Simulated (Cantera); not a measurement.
CCl4 + HCl (fluorocarbon and chlorocarbon gases)

Charge: 1 mol CCl4, 1.8 mol HCl, at 2398 K.

These are equilibrium values from Cantera (NASA tables, ideal gas, pure condensed phases), not measurements of a reactor. Candidate condensed phases: C, C6H6, C7H8, C8H18; 91 gas species. Kinetics and transport are ignored.

```
P (Pa)   x Cl    x HCl       x H     x Cl2      x H2      x C3       x C      x C2  n C(graphite)
------  -----  -------  --------  --------  --------  --------  --------  --------  -------------
1       0.752  0.00945     0.223   8.14e-7   0.00200   0.00948   0.00386  0.000857          0.738
10      0.754   0.0698     0.164   8.19e-6    0.0108  0.000948  0.000386   8.57e-5          0.974
100     0.721    0.215    0.0528   7.48e-5    0.0112   9.48e-5   3.86e-5   8.57e-6          0.996
1000    0.694    0.295   0.00753  0.000694   0.00229   9.48e-6   3.86e-6   8.57e-7          0.999
10000   0.681    0.311  0.000807   0.00669  0.000263   9.48e-7   3.86e-7   8.57e-8          0.999
100000  0.617    0.327   9.39e-5    0.0549   3.55e-5   9.48e-8   3.86e-8   8.57e-9          0.996
```
x: gas mole fraction; n: condensed amount in mol.

From 1.00 Pa to 1.00 bar the condensed part is C(graphite). The main C-bearing gas is C3 at 1.00 Pa and C2Cl2 at 1.00 bar.
